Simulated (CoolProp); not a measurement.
The fluid at 293.15 K and 13.2 MPa (liquid) is heated at constant pressure to 410.3 K. The same conditions are run with several fluids, on thermodynamics alone (safety and materials aside).

The numbers come from the reference Helmholtz-energy equation of state of each fluid (chlorine: Thol 2021; dimethyl ether: Wu 2011; C3F8 (R218): Lemmon 2006; cyclohexane: Zhou 2014; diethyl ether: Thol 2014) in CoolProp.

| fluid | heat (kJ/kg) | final phase | final density (kg/m³) |
|---|---|---|---|
| chlorine | 122 | liquid | 1030 |
| dimethyl ether | 306 | supercritical | 487 |
| C3F8 (R218) | 134 | supercritical | 989 |
| cyclohexane | 245 | liquid | 683 |
| diethyl ether | 288 | liquid | 596 |
